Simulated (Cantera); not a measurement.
Cantera with NASA thermochemical tables; ideal gases at 1 bar, condensed phases pure. Values are per mole of reaction as written; species without (g) are pure solids or liquids, kept so even where they would boil at 1 bar.

### Question
Between 825 and 1825 K, where is each reaction favourable under standard conditions?
- 2 CrO3(g) + N(g) ⇌ 2 O3(g) + Cr2N
- 3 NO(g) + 3 Cr ⇌ O3(g) + 3 CrN
- N(g) + CrO3(g) ⇌ O3(g) + CrN

### Answer
- 2 CrO3(g) + N(g) ⇌ 2 O3(g) + Cr2N: ΔG° is 385 kJ at 825 K and 502 kJ at 1825 K; it stays positive (K < 1). ΔH° is 313 kJ and ΔS° -103 J/K at 1825 K.
- 3 NO(g) + 3 Cr ⇌ O3(g) + 3 CrN: ΔG° is -201 kJ at 825 K and 120 kJ at 1825 K; it changes sign between 1425 and 1625 K. ΔH° is -467 kJ and ΔS° -321 J/K at 1825 K.
- N(g) + CrO3(g) ⇌ O3(g) + CrN: ΔG° is -40 kJ at 825 K and 90 kJ at 1825 K; it changes sign between 1025 and 1225 K. ΔH° is -139 kJ and ΔS° -126 J/K at 1825 K.
